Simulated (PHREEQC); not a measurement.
PHREEQC input (ion-association model, wateq4f.dat):

```
SOLUTION 1
  temp 85
  units mmol/kgw
  pH 7 charge
  N(5) 74
  Cu(2) 37
  S(6) 23.6
  Ag 38
  Na 9.2
END
```

Output (species under 1e-08 mol/kgw left out):

```
Initial solution 1.

-----------------------------Solution composition------------------------------

	Elements           Molality       Moles

	Ag                3.800e-02   3.800e-02
	Cu(2)             3.700e-02   3.700e-02
	N(5)              7.400e-02   7.400e-02
	Na                9.200e-03   9.200e-03
	S(6)              2.360e-02   2.360e-02

----------------------------Description of solution----------------------------

                                       pH  =   3.993      Charge balance
                                       pe  =   4.000
                        Activity of water  =   0.997
                 Ionic strength (mol/kgw)  =   1.396e-01
                       Mass of water (kg)  =   1.000e+00
                 Total alkalinity (eq/kg)  =  -1.641e-14
                       Temperature (°C)  =  85.00
                  Electrical balance (eq)  =   9.161e-14
 Percent error, 100*(Cat-|An|)/(Cat+|An|)  =   0.00
                               Iterations  =   8
                                  Total H  = 1.110131e+02
                                  Total O  = 5.582296e+01

----------------------------Distribution of species----------------------------

                                               Log       Log       Log    mole V
   Species          Molality    Activity  Molality  Activity     Gamma  cm³/mol

   H+              1.281e-04   1.015e-04    -3.892    -3.993    -0.101      0.00
   H2O             5.551e+01   9.971e-01     1.744    -0.001     0.000     18.60
Ag            3.800e-02
   Ag+             3.401e-02   2.503e-02    -1.468    -1.601    -0.133     (0)
   AgSO4-          3.358e-03   2.472e-03    -2.474    -2.607    -0.133     (0)
   AgNO3           6.361e-04   6.569e-04    -3.196    -3.182     0.014     (0)
Cu(2)         3.700e-02
   Cu+2            2.821e-02   9.111e-03    -1.550    -2.040    -0.491     (0)
   CuSO4           8.451e-03   8.728e-03    -2.073    -2.059     0.014     (0)
   Cu2(OH)2+2      1.699e-04   4.991e-05    -3.770    -4.302    -0.532     (0)
   CuOH+           1.245e-06   8.948e-07    -5.905    -6.048    -0.143     (0)
   Cu(OH)2         1.778e-08   1.836e-08    -7.750    -7.736     0.014     (0)
N(5)          7.400e-02
   NO3-            7.336e-02   5.117e-02    -1.135    -1.291    -0.156     (0)
   AgNO3           6.361e-04   6.569e-04    -3.196    -3.182     0.014     (0)
Na            9.200e-03
   Na+             8.997e-03   6.625e-03    -2.046    -2.179    -0.133     (0)
   NaSO4-          2.035e-04   1.514e-04    -3.692    -3.820    -0.128     (0)
S(6)          2.360e-02
   SO4-2           1.137e-02   3.323e-03    -1.944    -2.479    -0.534     (0)
   CuSO4           8.451e-03   8.728e-03    -2.073    -2.059     0.014     (0)
   AgSO4-          3.358e-03   2.472e-03    -2.474    -2.607    -0.133     (0)
   HSO4-           2.131e-04   1.552e-04    -3.671    -3.809    -0.138     (0)
   NaSO4-          2.035e-04   1.514e-04    -3.692    -3.820    -0.128     (0)

------------------------------Saturation indices-------------------------------

  Phase               SI** log IAP   log K(358 K,   1 atm)

  Ag2O             -6.52      4.78   11.30  Ag2O
  AgMetal           4.81     -5.60  -10.41  Ag
  Antlerite        -0.92      7.37    8.29  Cu3(OH)4SO4
  Brochantite      -2.03     13.31   15.34  Cu4(OH)6SO4
  Chalcanthite     -2.06     -4.53   -2.46  CuSO4:5H2O
  Cu(OH)2          -0.82      5.94    6.77  Cu(OH)2
  Cu2(OH)3NO3      -0.50      6.60    7.11  Cu2(OH)3NO3
  CuOCuSO4         -5.74      1.43    7.16  CuO:CuSO4
  CuSO4            -5.30     -4.52    0.78  CuSO4
  H2(g)           -15.99    -19.35   -3.37  H2
  H2O(g)           -0.22     -0.00    0.22  H2O
  Langite           1.39     13.31   11.93  Cu4(OH)6SO4:H2O
  Mirabilite       -8.07     -6.85    1.22  Na2SO4:10H2O
  O2(g)           -34.45    -37.56   -3.11  O2
  Tenorite          0.20      5.95    5.75  CuO
  Thenardite       -6.59     -6.84   -0.25  Na2SO4

**For a gas, SI = log10(fugacity). Fugacity = pressure * phi / 1 atm.
  For ideal gases, phi = 1.
```

This is a speciation only: nothing precipitates in the calculation. Saturation is exceeded, for instance for Tenorite (slow to form); the values hold only as long as no solid forms. Species that the database lacks are ignored. At this temperature some constants are extrapolated from 25 °C, and those without enthalpy data are left unchanged. Rows of some solids may be left out of the saturation table. The pe isn't typed and stays at its default of 4, so the indices of metals, sulfur and redox gases mean little. Solids whose constants lack an enthalpy keep their 25 °C log K in the table.
